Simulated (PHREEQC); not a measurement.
PHREEQC input (ion-association model, wateq4f.dat):

```
SOLUTION 1
  temp 5
  units mg/L
  pH 1.87
  pe 9
  Na 177 charge
  K 348
  Ca 415
  Mg 49.2
  Cl 462
  S(6) 2600 as SO4
  Zn 2.14
  Cu(2) 4.65
  Ni 11.3
END
```

Output (species under 1e-08 mol/kgw left out):

```
Initial solution 1.

-----------------------------Solution composition------------------------------

	Elements           Molality       Moles

	Ca                1.040e-02   1.040e-02
	Cl                1.308e-02   1.308e-02
	Cu(2)             7.348e-05   7.348e-05
	K                 8.936e-03   8.936e-03
	Mg                2.032e-03   2.032e-03
	Na                9.618e-03   9.618e-03  Charge balance
	Ni                1.933e-04   1.933e-04
	S(6)              2.718e-02   2.718e-02
	Zn                3.287e-05   3.287e-05

----------------------------Description of solution----------------------------

                                       pH  =   1.870
                                       pe  =   9.000
                        Activity of water  =   0.999
                 Ionic strength (mol/kgw)  =   7.580e-02
                       Mass of water (kg)  =   1.000e+00
                 Total alkalinity (eq/kg)  =  -2.343e-02
                       Temperature (°C)  =   5.00
                  Electrical balance (eq)  =   5.905e-11
 Percent error, 100*(Cat-|An|)/(Cat+|An|)  =   0.00
                               Iterations  =   8
                                  Total H  = 1.110359e+02
                                  Total O  = 5.561492e+01

----------------------------Distribution of species----------------------------

                                               Log       Log       Log    mole V
   Species          Molality    Activity  Molality  Activity     Gamma  cm³/mol

   H+              1.604e-02   1.349e-02    -1.795    -1.870    -0.075      0.00
   H2O             5.551e+01   9.986e-01     1.744    -0.001     0.000     18.02
Ca            1.040e-02
   Ca+2            6.996e-03   3.030e-03    -2.155    -2.519    -0.363     (0)
   CaSO4           3.143e-03   3.198e-03    -2.503    -2.495     0.008     (0)
   CaHSO4+         2.585e-04   2.075e-04    -3.587    -3.683    -0.095     (0)
Cl            1.308e-02
   Cl-             1.308e-02   1.033e-02    -1.883    -1.986    -0.102     (0)
   NiCl+           1.799e-06   1.444e-06    -5.745    -5.840    -0.095     (0)
   CuCl+           2.657e-07   2.110e-07    -6.576    -6.676    -0.100     (0)
   ZnCl+           1.200e-07   9.530e-08    -6.921    -7.021    -0.100     (0)
   NiCl2           5.325e-08   5.419e-08    -7.274    -7.266     0.008     (0)
Cu(2)         7.348e-05
   Cu+2            4.897e-05   2.167e-05    -4.310    -4.664    -0.354     (0)
   CuSO4           2.424e-05   2.466e-05    -4.616    -4.608     0.008     (0)
   CuCl+           2.657e-07   2.110e-07    -6.576    -6.676    -0.100     (0)
K             8.936e-03
   K+              8.672e-03   6.850e-03    -2.062    -2.164    -0.102     (0)
   KSO4-           2.643e-04   2.140e-04    -3.578    -3.670    -0.092     (0)
Mg            2.032e-03
   Mg+2            1.469e-03   6.569e-04    -2.833    -3.182    -0.349     (0)
   MgSO4           5.631e-04   5.730e-04    -3.249    -3.242     0.008     (0)
Na            9.618e-03
   Na+             9.355e-03   7.526e-03    -2.029    -2.123    -0.094     (0)
   NaSO4-          2.628e-04   2.128e-04    -3.580    -3.672    -0.092     (0)
Ni            1.933e-04
   Ni+2            1.340e-04   5.564e-05    -3.873    -4.255    -0.382     (0)
   NiSO4           5.730e-05   5.831e-05    -4.242    -4.234     0.008     (0)
   NiCl+           1.799e-06   1.444e-06    -5.745    -5.840    -0.095     (0)
   Ni(SO4)2-2      5.863e-08   2.434e-08    -7.232    -7.614    -0.382     (0)
   NiCl2           5.325e-08   5.419e-08    -7.274    -7.266     0.008     (0)
S(6)          2.718e-02
   SO4-2           1.547e-02   6.463e-03    -1.811    -2.190    -0.379     (0)
   HSO4-           7.123e-03   5.697e-03    -2.147    -2.244    -0.097     (0)
   CaSO4           3.143e-03   3.198e-03    -2.503    -2.495     0.008     (0)
   MgSO4           5.631e-04   5.730e-04    -3.249    -3.242     0.008     (0)
   KSO4-           2.643e-04   2.140e-04    -3.578    -3.670    -0.092     (0)
   NaSO4-          2.628e-04   2.128e-04    -3.580    -3.672    -0.092     (0)
   CaHSO4+         2.585e-04   2.075e-04    -3.587    -3.683    -0.095     (0)
   NiSO4           5.730e-05   5.831e-05    -4.242    -4.234     0.008     (0)
   CuSO4           2.424e-05   2.466e-05    -4.616    -4.608     0.008     (0)
   ZnSO4           1.113e-05   1.133e-05    -4.953    -4.946     0.008     (0)
   Zn(SO4)2-2      1.691e-06   7.019e-07    -5.772    -6.154    -0.382     (0)
   Ni(SO4)2-2      5.863e-08   2.434e-08    -7.232    -7.614    -0.382     (0)
Zn            3.287e-05
   Zn+2            1.993e-05   8.819e-06    -4.701    -5.055    -0.354     (0)
   ZnSO4           1.113e-05   1.133e-05    -4.953    -4.946     0.008     (0)
   Zn(SO4)2-2      1.691e-06   7.019e-07    -5.772    -6.154    -0.382     (0)
   ZnCl+           1.200e-07   9.530e-08    -6.921    -7.021    -0.100     (0)

------------------------------Saturation indices-------------------------------

  Phase               SI** log IAP   log K(278 K,   1 atm)

  Antlerite       -16.99     -8.70    8.29  Cu3(OH)4SO4
  Atacamite       -14.03     -5.71    8.33  Cu2(OH)3Cl
  Bianchite        -5.49     -7.25   -1.76  ZnSO4:6H2O
  Brochantite     -24.97     -9.63   15.34  Cu4(OH)6SO4
  Brucite         -17.71      0.56   18.27  Mg(OH)2
  Bunsenite       -14.23     -0.52   13.71  NiO
  Chalcanthite     -4.14     -6.86   -2.72  CuSO4:5H2O
  Cu(OH)2         -10.37     -0.93    9.44  Cu(OH)2
  CuOCuSO4        -21.18     -7.78   13.40  CuO:CuSO4
  CuSO4           -10.82     -6.85    3.97  CuSO4
  Epsomite         -3.09     -5.38   -2.29  MgSO4:7H2O
  Goslarite        -5.11     -7.25   -2.13  ZnSO4:7H2O
  Gypsum           -0.11     -4.71   -4.60  CaSO4:2H2O
  H2(g)           -21.74    -24.80   -3.06  H2
  H2O(g)           -2.07     -0.00    2.06  H2O
  Halite           -5.64     -4.11    1.53  NaCl
  Langite         -28.51     -9.63   18.88  Cu4(OH)6SO4:H2O
  Melanothallite  -13.01     -8.64    4.38  CuCl2
  Mirabilite       -4.33     -6.44   -2.11  Na2SO4:10H2O
  Morenosite       -3.93     -6.45   -2.51  NiSO4:7H2O
  Ni(OH)2          -9.71     -0.52    9.20  Ni(OH)2
  Ni4(OH)6SO4     -39.99     -7.99   32.00  Ni4(OH)6SO4
  O2(g)           -46.99    -49.71   -2.71  O2
  Portlandite     -23.21      1.22   24.43  Ca(OH)2
  Retgersite       -4.35     -6.45   -2.10  NiSO4:6H2O
  Tenorite         -9.35     -0.92    8.42  CuO
  Thenardite       -6.29     -6.44   -0.15  Na2SO4
  Zincite(c)      -13.61     -1.32   12.29  ZnO
  Zincosite       -11.27     -7.24    4.02  ZnSO4
  Zn(OH)2-a       -13.77     -1.32   12.45  Zn(OH)2
  Zn(OH)2-b       -13.07     -1.32   11.75  Zn(OH)2
  Zn(OH)2-c       -13.52     -1.32   12.20  Zn(OH)2
  Zn(OH)2-e       -12.82     -1.32   11.50  Zn(OH)2
  Zn(OH)2-g       -13.03     -1.32   11.71  Zn(OH)2
  Zn2(OH)2SO4     -16.06     -8.56    7.50  Zn2(OH)2SO4
  Zn2(OH)3Cl      -21.69     -6.49   15.20  Zn2(OH)3Cl
  Zn3O(SO4)2      -38.09    -15.80   22.29  ZnO:2ZnSO4
  Zn4(OH)6SO4     -39.59    -11.19   28.40  Zn4(OH)6SO4
  Zn5(OH)8Cl2     -52.79    -14.29   38.50  Zn5(OH)8Cl2
  ZnCl2           -16.98     -9.03    7.95  ZnCl2
  ZnMetal         -50.75    -23.05   27.70  Zn
  ZnO(a)          -12.63     -1.32   11.31  ZnO
  ZnSO4:H2O        -7.24     -7.24   -0.01  ZnSO4:H2O

**For a gas, SI = log10(fugacity). Fugacity = pressure * phi / 1 atm.
  For ideal gases, phi = 1.
```

No solid was allowed to form. Constants without temperature data keep their 25 °C values here. Rows of some solids may be left out of the saturation table. Solids whose constants lack an enthalpy keep their 25 °C log K in the table.
